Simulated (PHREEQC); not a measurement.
## Nickel, zinc or cadmium bath

Consider water at 35 °C with 0.18 mol CdSO4, 0.016 mol KCl and 0.084 mol FeSO4 per kg of water. Closed to the air; pH follows from the charge balance.

Equilibrium calculation in PHREEQC: ion-association model, phreeqc.dat.

Task: Give the saturation index SI = log(IAP/K) of Sylvite (KCl), Melanterite (FeSO4:7H2O), before anything precipitates. Which could form?

Result: Sylvite -5.37; Melanterite -1.66. All of them are undersaturated. (pH 5.64.)
